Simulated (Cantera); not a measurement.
What does this Cantera script print?

```python
import numpy as np
import cantera as ct

gas_names = """
    CrO3 N2 H2 OH
""".split()
cond_names = """
    CrN(s)
""".split()


# ... load() reads the species with a 1 bar reference pressure and builds the phases ...
species = {s.name: s for s in load("nasa_gas.yaml", gas_names) + load("nasa_condensed.yaml", cond_names)}
# Each term lists the table entries of one substance; the one whose range holds T is used.
reactions = {
    '2 CrO3(g) + N2(g) + 3 H2(g) = 2 CrN + 6 OH(g)':
        [(-2, ['CrO3']), (-1, ['N2']), (-3, ['H2']), (2, ['CrN(s)']), (6, ['OH'])],
}


def pick(names, T):
    return next(species[n] for n in names if species[n].thermo.min_temp <= T <= species[n].thermo.max_temp)


results = []
for label, terms in reactions.items():
    print(label)
    print("     T/K   dH/kJ  dS/(J/K)   dG/kJ   log10 K")
    for T in [1048, 1198, 1348, 1498, 1648, 1798]:
        used = [(nu, pick(names, T)) for nu, names in terms]
        dH = sum(nu * s.thermo.h(T) for nu, s in used) / 1e6
        dS = sum(nu * s.thermo.s(T) for nu, s in used) / 1e3
        dG = dH - T * dS / 1e3
        logK = -dG * 1e6 / (ct.gas_constant * T * np.log(10))
        results.append((label, T, dH, dS, dG, logK, [s.name for _, s in used]))
        print(f"{T:8g} {dH:8.1f} {dS:8.1f} {dG:8.1f} {logK:8.2f}")
```

Output:

```
2 CrO3(g) + N2(g) + 3 H2(g) = 2 CrN + 6 OH(g)
     T/K   dH/kJ  dS/(J/K)   dG/kJ   log10 K
    1048    600.2     87.7    508.3   -25.33
    1198    601.9     89.2    495.0   -21.58
    1348    603.9     90.7    481.6   -18.66
    1498    606.2     92.4    467.8   -16.31
    1648    608.9     94.1    453.8   -14.38
    1798    611.9     95.8    439.6   -12.77
```

Cantera with NASA thermochemical tables; ideal gases at 1 bar, condensed phases pure. Condensed species are held in their standard states even where they would react or evaporate.
